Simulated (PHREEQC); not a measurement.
Make-up at 25 °C and 300 atm: 0.41 mmol/kgw Na2SiF6. It is in equilibrium with CO2 at log p = 0 (atm). Otherwise closed; pH follows from the charge balance.

The numbers come from PHREEQC with the ion-association model, phreeqc.dat.

Problem. Give the saturation index SI = log(IAP/K) of Chalcedony (SiO2), Quartz (SiO2), before anything precipitates. Which could form?

Solution. Chalcedony +0.05; Quartz +0.48. Supersaturated: Chalcedony, Quartz. (pH 3.26.)

Under pressure, the constants of complexes without a molar volume in the database are unreliable. SiF6-2 is the database's only silicon fluoride.
